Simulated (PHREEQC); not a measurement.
PHREEQC input (ion-association model, phreeqc.dat):

```
SOLUTION 1
  temp 25
  units mmol/kgw
  pH 7 charge
  S(6) 1.32
  Cu(2) 2.7
  Cl 8.5
  Na 0.24
END
```

Output:

```
Initial solution 1.

-----------------------------Solution composition------------------------------

	Elements           Molality       Moles

	Cl                8.500e-03   8.500e-03
	Cu(2)             2.700e-03   2.700e-03
	Na                2.400e-04   2.400e-04
	S(6)              1.320e-03   1.320e-03

----------------------------Description of solution----------------------------

                                       pH  =   2.327      Charge balance
                                       pe  =   4.000
    Specific Conductance (µS/cm,  25°C)  = 2651
                        Density (g/cm³)  =   0.99754
                               Volume (L)  =   1.00308
                        Activity of water  =   1.000
                 Ionic strength (mol/kgw)  =   1.382e-02
                       Mass of water (kg)  =   1.000e+00
                 Total alkalinity (eq/kg)  =  -5.500e-03
                       Temperature (°C)  =  25.00
                  Electrical balance (eq)  =   1.259e-12
 Percent error, 100*(Cat-|An|)/(Cat+|An|)  =   0.00
                               Iterations  =   9
                                  Total H  = 1.110179e+02
                                  Total O  = 5.551150e+01

----------------------------Distribution of species----------------------------

                                               Log       Log       Log    mole V
   Species          Molality    Activity  Molality  Activity     Gamma  cm³/mol

   H+              5.220e-03   4.712e-03    -2.282    -2.327    -0.044      0.00
   OH-             2.425e-12   2.148e-12   -11.615   -11.668    -0.053     -4.01
   H2O             5.551e+01   9.997e-01     1.744    -0.000     0.000     18.07
Cl            8.500e-03
   Cl-             8.464e-03   7.502e-03    -2.072    -2.125    -0.052     18.16
   CuCl+           3.616e-05   3.209e-05    -4.442    -4.494    -0.052      0.72
   CuCl2           1.289e-07   1.293e-07    -6.890    -6.888     0.001     31.02
   CuCl3-          3.879e-12   3.441e-12   -11.411   -11.463    -0.052     (0)
   CuCl4-2         2.056e-16   1.294e-16   -15.687   -15.888    -0.201     (0)
Cu(2)         2.700e-03
   Cu+2            2.488e-03   1.589e-03    -2.604    -2.799    -0.195    -26.36
   CuSO4           1.756e-04   1.762e-04    -3.755    -3.754     0.001     13.09
   CuCl+           3.616e-05   3.209e-05    -4.442    -4.494    -0.052      0.72
   CuCl2           1.289e-07   1.293e-07    -6.890    -6.888     0.001     31.02
   CuOH+           3.800e-09   3.372e-09    -8.420    -8.472    -0.052     (0)
   Cu2(OH)2+2      7.996e-12   4.974e-12   -11.097   -11.303    -0.206     (0)
   CuCl3-          3.879e-12   3.441e-12   -11.411   -11.463    -0.052     (0)
   Cu(OH)2         1.490e-12   1.495e-12   -11.827   -11.825     0.001     (0)
   CuCl4-2         2.056e-16   1.294e-16   -15.687   -15.888    -0.201     (0)
   Cu(OH)3-        2.152e-23   1.911e-23   -22.667   -22.719    -0.052     (0)
   Cu(OH)4-2       1.300e-33   8.090e-34   -32.886   -33.092    -0.206     (0)
H(0)          3.133e-16
   H2              1.567e-16   1.572e-16   -15.805   -15.804     0.001     28.61
Na            2.400e-04
   Na+             2.394e-04   2.130e-04    -3.621    -3.672    -0.051     -1.35
   NaSO4-          6.498e-07   5.796e-07    -6.187    -6.237    -0.050     14.48
   NaOH            4.560e-26   4.574e-26   -25.341   -25.340     0.001     (0)
O(0)          0.000e+00
   O2              0.000e+00   0.000e+00   -60.774   -60.773     0.001     30.40
S(6)          1.320e-03
   SO4-2           8.637e-04   5.430e-04    -3.064    -3.265    -0.202     14.84
   HSO4-           2.801e-04   2.487e-04    -3.553    -3.604    -0.052     40.36
   CuSO4           1.756e-04   1.762e-04    -3.755    -3.754     0.001     13.09
   NaSO4-          6.498e-07   5.796e-07    -6.187    -6.237    -0.050     14.48

------------------------------Saturation indices-------------------------------

  Phase               SI** log IAP   log K(298 K,   1 atm)

  H2(g)           -12.70    -15.80   -3.10  H2
  H2O(g)           -1.50     -0.00    1.50  H2O
  Halite           -7.37     -5.80    1.57  NaCl
  O2(g)           -57.88    -60.77   -2.89  O2

**For a gas, SI = log10(fugacity). Fugacity = pressure * phi / 1 atm.
  For ideal gases, phi = 1.
```

This is a speciation only: nothing precipitates in the calculation. Complexes and solids missing from the database can't appear. Rows of some solids may be left out of the saturation table. The pe isn't typed and stays at its default of 4, so the indices of metals, sulfur and redox gases mean little.
